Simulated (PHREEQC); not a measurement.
HF is added in steps, without added water, to 1 kg of water holding 0.057 mol/kgw Pb(NO3)2, 0.00032 mol/kgw CaCl2, 0.00029 mol/kgw NaF and 0.0016 mol/kgw NaCl, at 25 °C. Oxygen is held at 0.21 atm. No CO2 enters from the air. Solids allowed: Fluorite, PbF2, Matlockite, Portlandite, Pb(OH)2, Cotunnite, Laurionite, Halite. Others were left out.

Base run: PHREEQC, ion-association model, wateq4f.dat. Each further column changes one thing. The table gives pH.

```
HF added (mol)  base  temperature from 25 to 75 °C  CaCl2 from 0.00032 to 6.4e-05 mol/kgw  NaF left out  no solid may form
--------------  ----  ----------------------------  -------------------------------------  ------------  -----------------
0               4.52                          4.30                                   4.52          4.51               4.55
0.004275        2.66                           [?]                                   2.71          2.64               2.85
0.009975        2.46                          2.66                                   2.52          2.44               2.62
0.01425         2.39                          2.57                                   2.43          2.38               2.52
0.01852         2.32                          2.51                                   2.32          2.32               2.46
0.02423         2.21                           [?]                                   2.21          2.21               2.39
0.0285          2.15                           [?]                                   2.15          2.15               2.35
0.03277         2.09                          2.37                                   2.09          2.09               2.32
0.03848         2.03                          2.31                                   2.03          2.03               2.28
0.04275         1.99                          2.26                                   1.99          1.99               2.26
0.04702         1.95                           [?]                                   1.95          1.95               2.24
0.05273         1.91                          2.18                                   1.91          1.91               2.21
0.057           1.88                          2.14                                   1.88          1.88               2.19
```

Complete the blanks.


- 0.004275, temperature from 25 to 75 °C: 2.90
- 0.02423, temperature from 25 to 75 °C: 2.45
- 0.0285, temperature from 25 to 75 °C: 2.41
- 0.04702, temperature from 25 to 75 °C: 2.22

wateq4f.dat counts part of the HF as a dimer, H2F2, which phreeqc.dat doesn't know; its constant is uncertain. Constants without temperature data keep their 25 °C values here. The database's Pb(OH)2 solid is less soluble than what usually precipitates. In at least one series the solution becomes supersaturated in solids that the run did not let form, among them Fluorite, PbF2, Matlockite.
